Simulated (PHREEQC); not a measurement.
3.5 g of hydrous ferric oxide (600 m²/g; 0.2 weak and 0.005 strong sites per Fe, Dzombak-Morel constants, no electrostatic term) in 1 kg of water with 0.001 mol/kgw of an inert sodium salt and 1.3e-05 mol/kgw CdCl2, 0.0074 mol/kgw ZnSO4 and 0.0027 mol/kgw H3BO3, at 25 °C; the pH is set by adding NaOH or the inert anion's acid. Oxygen is held at 0.21 atm. No CO2 enters from the air. No solid was allowed to form.

The series has 17 steps of pH, from 4 to 10.

Computed with PHREEQC (ion-association model, wateq4f.dat).

Question: Near which pH is half of the Cd sorbed, and on which side is more sorbed?

Answer: Near pH 6.8, with more sorbed at higher pH.

Question: Near which pH is half of the Zn sorbed, and on which side is more sorbed?

Answer: Near pH 6.0, with more sorbed at higher pH.

Along this series the solution becomes supersaturated in solids that the run did not let form, among them Zn(OH)2-e, Zn4(OH)6SO4, Zn5(OH)8Cl2. Complexes and solids missing from the database can't appear.
